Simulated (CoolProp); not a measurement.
A single-stage vapour-compression cycle with the fluid: evaporating at 236.15 K (dew point), condensing at 280.15 K (bubble point), superheat 0 K, subcooling 5 K, compressor efficiency 0.8, no pressure losses. The same conditions are run with several fluids, on thermodynamics alone (safety and materials aside).

Model: reference Helmholtz-energy equation of state of each fluid (CH2F2 (R32): Tillner-Roth 1997; fluoroethane (R161): Wu 2012; C3F8 (R218): Lemmon 2006; R1123: Akasaka 2020; R404A: Lemmon 2003; carbonyl sulfide: Lemmon 2006), in CoolProp. Blends and air are pseudo-pure fits.

| fluid | cooling COP | pressure ratio | discharge temperature (K) | refrigerating effect (kJ/kg) | volumetric capacity (kJ/m³) |
|---|---|---|---|---|---|
| CH2F2 (R32) | 3.61 | 4.99 | 343.7 | 300 | 1720 |
| fluoroethane (R161) | 3.74 | 5.26 | 321.2 | 344 | 907 |
| C3F8 (R218) | 3.26 | 5.15 | 280.1 | 65.3 | 662 |
| R1123 | 3.52 | 4.34 | 303.3 | 152 | 2110 |
| R404A | 3.52 | 5.05 | 296.5 | 142 | 1130 |
| carbonyl sulfide | 3.71 | 4.44 | 342.0 | 251 | 1440 |

The compression ends wet for: C3F8 (R218).
